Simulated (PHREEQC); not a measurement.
Part of a PHREEQC output (ion-association model, wateq4f.dat) (species under 1e-09 mol/kgw left out):

```
Initial solution 1.

-----------------------------Solution composition------------------------------

	Elements           Molality       Moles

	As(3)             9.900e-02   9.900e-02
	C(4)              7.200e-02   7.200e-02
	K                 7.200e-02   7.200e-02
	Na                9.900e-02   9.900e-02

----------------------------Description of solution----------------------------

                                       pH  =   8.885      Charge balance
                                       pe  =   4.000
                        Activity of water  =   0.995
                 Ionic strength (mol/kgw)  =   1.579e-01
                       Mass of water (kg)  =   1.000e+00
                 Total alkalinity (eq/kg)  =   1.710e-01
                       Total CO2 (mol/kg)  =   7.200e-02
                       Temperature (°C)  =  67.00
                  Electrical balance (eq)  =  -6.902e-12
 Percent error, 100*(Cat-|An|)/(Cat+|An|)  =  -0.00
                               Iterations  =   8
                                  Total H  = 1.112825e+02
                                  Total O  = 5.601927e+01

----------------------------Distribution of species----------------------------

                                               Log       Log       Log    mole V
   Species          Molality    Activity  Molality  Activity     Gamma  cm³/mol

   OH-             1.435e-04   1.015e-04    -3.843    -3.993    -0.150     (0)
   H+              1.642e-09   1.304e-09    -8.785    -8.885    -0.100      0.00
   H2O             5.551e+01   9.945e-01     1.744    -0.002     0.000     18.39
As(3)         9.900e-02
   H2AsO3-         7.428e-02   5.489e-02    -1.129    -1.261    -0.131     (0)
   H3AsO3          2.472e-02   2.564e-02    -1.607    -1.591     0.016     (0)
   HAsO3-2         1.378e-06   4.109e-07    -5.861    -6.386    -0.526     (0)
C(4)          7.200e-02
   HCO3-           4.615e-02   3.437e-02    -1.336    -1.464    -0.128     (0)
   NaCO3-          1.833e-02   1.365e-02    -1.737    -1.865    -0.128     (0)
   CO3-2           6.336e-03   1.948e-03    -2.198    -2.710    -0.512     (0)
   NaHCO3          1.095e-03   1.135e-03    -2.961    -2.945     0.016     (0)
   CO2             8.702e-05   9.024e-05    -4.060    -4.045     0.016     (0)
K             7.200e-02
   K+              7.200e-02   5.123e-02    -1.143    -1.290    -0.148     (0)
Na            9.900e-02
   Na+             7.958e-02   5.875e-02    -1.099    -1.231    -0.132     (0)
   NaCO3-          1.833e-02   1.365e-02    -1.737    -1.865    -0.128     (0)
   NaHCO3          1.095e-03   1.135e-03    -2.961    -2.945     0.016     (0)

------------------------------Saturation indices-------------------------------

  Phase               SI** log IAP   log K(340 K,   1 atm)

  Arsenolite       -2.44     -3.18   -0.73  As2O3
  As_native       -30.20    -40.24  -10.04  As
  Claudetite       -2.45     -3.18   -0.72  As2O3
  CO2(g)           -2.22     -4.04   -1.83  CO2
  H2(g)           -25.77    -29.08   -3.31  H2
  H2O(g)           -0.56     -0.00    0.56  H2O
  Nahcolite        -2.48     -2.69   -0.21  NaHCO3
  Natron           -5.31     -5.20    0.11  Na2CO3:10H2O
  O2(g)           -19.26    -22.35   -3.08  O2
  Thermonatrite    -5.05     -5.17   -0.13  Na2CO3:H2O
  Trona            -5.45     -7.87   -2.42  NaHCO3:Na2CO3:2H2O

**For a gas, SI = log10(fugacity). Fugacity = pressure * phi / 1 atm.
  For ideal gases, phi = 1.
```

### Question
What share of the As does its main species hold, and what mean charge does dissolved As carry?

### Answer
H2AsO3- holds 75 % of the As; over all its species the charge per As is -0.75.

No solid was allowed to form. Away from 25 °C the constants follow the database's enthalpies or fits; those with neither stay at their 25 °C values. Rows of some solids may be left out of the saturation table. The pe isn't typed and stays at its default of 4, so the indices of metals, sulfur and redox gases mean little. Solids whose constants lack an enthalpy keep their 25 °C log K in the table.
